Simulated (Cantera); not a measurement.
# Adiabatic ignition

An adiabatic, constant-volume homogeneous reactor starts with 9.07 % CH4, 3.27 % H2, 18.0 % O2, 67.6 % N2, 2.09 % H2O, at 1800 K and 100000 Pa.

Cantera simulation using GRI-Mech 3.0 (53 species, 325 reactions); the numbers are that mechanism's predictions, not measurements.

```csv
t (s),T (K),P (bar),x CH4,x H2,x O2,x HCO,x H2O2,x CH2O,x H
5.00e-6,1800,1.000,0.0907,0.0327,0.180,5.60e-10,2.33e-7,3.54e-6,2.81e-6
1.35e-5,1799,1.000,0.0903,0.0326,0.179,1.43e-8,5.36e-7,4.05e-5,8.48e-6
3.62e-5,1809,1.01,0.0859,0.0325,0.177,1.93e-6,2.09e-6,0.000776,8.33e-5
9.76e-5,2948,1.75,<1e-12,0.0379,0.0205,1.65e-7,4.31e-7,1.29e-9,0.0245
0.000263,2984,1.76,<1e-12,0.0376,0.0182,1.65e-7,4.75e-7,1.46e-9,0.0222
0.000707,2978,1.76,<1e-12,0.0382,0.0168,1.65e-7,4.52e-7,1.49e-9,0.0219
0.00190,2977,1.76,<1e-12,0.0383,0.0166,1.65e-7,4.49e-7,1.49e-9,0.0218
0.00512,2977,1.76,<1e-12,0.0383,0.0166,1.65e-7,4.49e-7,1.49e-9,0.0218
0.0138,2977,1.76,<1e-12,0.0383,0.0166,1.65e-7,4.49e-7,1.49e-9,0.0218
0.0371,2977,1.76,<1e-12,0.0383,0.0166,1.65e-7,4.49e-7,1.49e-9,0.0218
0.100,2977,1.76,<1e-12,0.0383,0.0166,1.65e-7,4.49e-7,1.49e-9,0.0218
```
x: mole fraction; the columns are a selection and need not sum to one.

```json
{
 "time_of_steepest_temperature_rise": "61.6 µs",
 "temperature at 0.100 s": "2977 K",
 "equilibrium_temperature": "2977 K",
 "x(CH4) at 0.100 s": "<1e-12 (gas-phase equilibrium <1e-12)",
 "x(H2) at 0.100 s": "0.0383 (gas-phase equilibrium 0.0383)",
 "x(O2) at 0.100 s": "0.0166 (gas-phase equilibrium 0.0166)"
}
```
